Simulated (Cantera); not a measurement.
# Premixed flame

A freely propagating, adiabatic, planar premixed flame of C2H6 : O2 : N2 = 1 : 2.69 : 10.1 (molar parts), unburnt at 550 K and 3750 Torr; unity-Lewis-number transport, grid criteria slope 0.08 and curve 0.16, no radiation.

Cantera simulation using GRI-Mech 3.0 (53 species, 325 reactions); the numbers are that mechanism's predictions, not measurements. Unity Lewis numbers drop preferential diffusion, which matters most where H2 and H carry the flame. Burning velocities carry a grid error of a few per cent, more on coarse grids.

```tsv
z (mm)	T (K)	u (m/s)	x C2H6	x O2	x CH2	x C2H4	x HO2	x H2O2
-0.325	551	0.505	0.0724	0.195	<1e-8	1.28e-5	5.02e-7	7.31e-7
-0.217	560	0.513	0.0719	0.194	<1e-8	9.43e-5	3.79e-6	5.31e-6
-0.163	584	0.536	0.0705	0.191	<1e-8	0.000319	1.37e-5	1.76e-5
-0.108	707	0.654	0.0631	0.177	<1e-8	0.00148	7.70e-5	7.47e-5
-0.0542	1192	1.14	0.0328	0.117	1.92e-8	0.00599	0.000380	0.000169
-0.0271	1606	1.59	0.00965	0.0661	5.54e-6	0.00680	0.000226	2.16e-5
0	1983	2.00	0.000249	0.0232	7.21e-5	0.00140	4.53e-5	1.59e-6
0.0271	2141	2.17	3.01e-7	0.00618	2.49e-5	2.77e-5	7.66e-6	4.05e-7
0.0542	2188	2.21	<1e-8	0.00228	2.91e-6	2.97e-7	2.98e-6	2.51e-7
0.108	2227	2.24	<1e-8	0.000847	6.53e-8	<1e-8	1.24e-6	1.52e-7
0.217	2258	2.27	<1e-8	0.000311	<1e-8	<1e-8	4.29e-7	7.55e-8
0.434	2277	2.29	<1e-8	9.74e-5	<1e-8	<1e-8	1.09e-7	2.95e-8
0.867	2286	2.29	<1e-8	3.29e-5	<1e-8	<1e-8	2.88e-8	1.15e-8
```
x: mole fraction of selected species; z is measured from the peak of heat release.

```json
{
  "laminar_burning_velocity": "50.3 cm/s",
  "thermal_thickness": "0.108 mm",
  "peak x(CH2)": "7.30e-5",
  "peak x(C2H4)": "0.00723",
  "peak x(HO2)": "0.000383",
  "peak x(H2O2)": "0.000179"
}
```
